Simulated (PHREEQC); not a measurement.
Dissolve 0.24 mol H2SO4, 0.058 mol FeSO4 and 0.001 mol Fe2(SO4)3 per kg of water at 25 °C. It is in equilibrium with CO2 at log p = -1 (atm). Otherwise closed; pH follows from the charge balance.

The numbers come from PHREEQC with the ion-association model, phreeqc.dat.

Give the saturation index SI = log(IAP/K) of Goethite (FeOOH), Hematite (Fe2O3), Melanterite (FeSO4:7H2O), before anything precipitates. Which could form?

Goethite -2.03; Hematite -2.06; Melanterite -1.98. All of them are undersaturated. (pH 0.74.)

A positive SI says that a solid can form, not how fast.
